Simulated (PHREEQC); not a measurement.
Part of a PHREEQC output (ion-association model, wateq4f.dat) (species under 1e-09 mol/kgw left out):

```
Initial solution 1.

-----------------------------Solution composition------------------------------

	Elements           Molality       Moles

	Cl                1.078e-02   1.078e-02
	Na                1.240e-01   1.240e-01
	Pb                5.390e-03   5.390e-03
	S(6)              6.200e-02   6.200e-02

----------------------------Description of solution----------------------------

                                       pH  =   5.723      Charge balance
                                       pe  =   4.000
                        Activity of water  =   0.997
                 Ionic strength (mol/kgw)  =   1.687e-01
                       Mass of water (kg)  =   1.000e+00
                 Total alkalinity (eq/kg)  =   1.596e-15
                       Temperature (°C)  =  20.00
                  Electrical balance (eq)  =   6.414e-13
 Percent error, 100*(Cat-|An|)/(Cat+|An|)  =   0.00
                               Iterations  =   7
                                  Total H  = 1.110124e+02
                                  Total O  = 5.575422e+01

----------------------------Distribution of species----------------------------

                                               Log       Log       Log    mole V
   Species          Molality    Activity  Molality  Activity     Gamma  cm³/mol

   H+              2.350e-06   1.893e-06    -5.629    -5.723    -0.094      0.00
   OH-             4.949e-09   3.575e-09    -8.306    -8.447    -0.141     (0)
   H2O             5.551e+01   9.968e-01     1.744    -0.001     0.000     18.05
Cl            1.078e-02
   Cl-             1.064e-02   7.729e-03    -1.973    -2.112    -0.139     (0)
   PbCl+           1.402e-04   1.059e-04    -3.853    -3.975    -0.122     (0)
   PbCl2           1.373e-06   1.427e-06    -5.862    -5.846     0.017     (0)
   PbCl3-          1.124e-08   8.491e-09    -7.949    -8.071    -0.122     (0)
Na            1.240e-01
   Na+             1.155e-01   8.713e-02    -0.937    -1.060    -0.122     (0)
   NaSO4-          8.509e-03   6.450e-03    -2.070    -2.190    -0.120     (0)
Pb            5.390e-03
   PbSO4           3.222e-03   3.350e-03    -2.492    -2.475     0.017     (0)
   Pb+2            1.197e-03   3.905e-04    -2.922    -3.408    -0.487     (0)
   Pb(SO4)2-2      8.224e-04   2.682e-04    -3.085    -3.572    -0.487     (0)
   PbCl+           1.402e-04   1.059e-04    -3.853    -3.975    -0.122     (0)
   PbOH+           5.306e-06   4.010e-06    -5.275    -5.397    -0.122     (0)
   PbCl2           1.373e-06   1.427e-06    -5.862    -5.846     0.017     (0)
   Pb2OH+3         4.361e-07   3.505e-08    -6.360    -7.455    -1.095     (0)
   PbCl3-          1.124e-08   8.491e-09    -7.949    -8.071    -0.122     (0)
S(6)          6.200e-02
   SO4-2           4.862e-02   1.526e-02    -1.313    -1.817    -0.503     (0)
   NaSO4-          8.509e-03   6.450e-03    -2.070    -2.190    -0.120     (0)
   PbSO4           3.222e-03   3.350e-03    -2.492    -2.475     0.017     (0)
   Pb(SO4)2-2      8.224e-04   2.682e-04    -3.085    -3.572    -0.487     (0)
   HSO4-           3.399e-06   2.523e-06    -5.469    -5.598    -0.129     (0)

------------------------------Saturation indices-------------------------------

  Phase               SI** log IAP   log K(293 K,   1 atm)

  Anglesite         2.59     -5.22   -7.82  PbSO4
  Cotunnite        -2.79     -7.63   -4.84  PbCl2
  H2(g)           -19.45    -22.57   -3.13  H2
  H2O(g)           -1.64     -0.00    1.64  H2O
  Halite           -4.74     -3.17    1.57  NaCl
  Larnakite         3.01      2.81   -0.20  PbO:PbSO4
  Litharge         -4.89      8.04   12.92  PbO
  Massicot         -5.08      8.04   13.12  PbO
  Minium          -31.42     43.55   74.97  Pb3O4
  Mirabilite       -2.60     -3.95   -1.35  Na2SO4:10H2O
  O2(g)           -46.02    -48.88   -2.85  O2
  Pb(OH)2          -0.29      8.03    8.32  Pb(OH)2
  Pb2O(OH)2       -10.13     16.07   26.20  PbO:Pb(OH)2
  Pb2O3           -25.52     35.52   61.04  Pb2O3
  Pb3O2SO4          0.19     10.85   10.66  PbSO4:2PbO
  Pb4(OH)6SO4      -2.22     18.88   21.10  Pb4(OH)6SO4
  Pb4O3SO4         -3.66     18.88   22.54  PbSO4:3PbO
  PbMetal         -15.67    -11.41    4.26  Pb
  PbO:0.3H2O       -4.94      8.04   12.98  PbO:0.33H2O
  Plattnerite     -22.70     27.48   50.18  PbO2
  Thenardite       -3.76     -3.94   -0.17  Na2SO4

**For a gas, SI = log10(fugacity). Fugacity = pressure * phi / 1 atm.
  For ideal gases, phi = 1.
```

Task: What share of the Cl does its main species hold, and what mean charge does dissolved Cl carry?

Result: Cl- holds 99 % of the Cl; over all its species the charge per Cl is -0.97.

No solid was allowed to form. Saturation is exceeded, for instance for Anglesite, Larnakite; the values hold only as long as no solid forms. Rows of some solids may be left out of the saturation table. The pe isn't typed and stays at its default of 4, so the indices of metals, sulfur and redox gases mean little.
